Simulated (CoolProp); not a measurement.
A single-stage vapour-compression cycle with the fluid: evaporating at 321.15 K (dew point), condensing at 384.15 K (bubble point), superheat 0 K, subcooling 5 K, compressor efficiency 0.75, no pressure losses. The same conditions are run with several fluids, on thermodynamics alone (safety and materials aside).

Model: reference Helmholtz-energy equation of state of each fluid (trans-2-butene: Lemmon 2005; R11: Jacobsen 1992; diethyl ether: Thol 2014; R1336mzz(E): Akasaka 2023; R142b: Lemmon 2006; n-perfluorohexane: Gao 2022), in CoolProp.

| fluid | cooling COP | pressure ratio | discharge temperature (K) | refrigerating effect (kJ/kg) | volumetric capacity (kJ/m³) |
|---|---|---|---|---|---|
| trans-2-butene | 2.61 | … | 386.9 | 200 | 2180 |
| R11 | 3.03 | 4.65 | 397.2 | 117 | 1430 |
| diethyl ether | 2.73 | 5.21 | 384.2 | 198 | 939 |
| R1336mzz(E) | 1.99 | 4.65 | 384.2 | 51.4 | … |
| R142b | 2.43 | … | 392.1 | 97.2 | … |
| n-perfluorohexane | 1.47 | 6.32 | 384.2 | 21.3 | 208 |

What belongs in the gaps?


- trans-2-butene, pressure ratio: 4.08
- R1336mzz(E), volumetric capacity (kJ/m³): 1480
- R142b, pressure ratio: 3.94
- R142b, volumetric capacity (kJ/m³): 2770

The compression ends wet for: diethyl ether; R1336mzz(E); n-perfluorohexane.
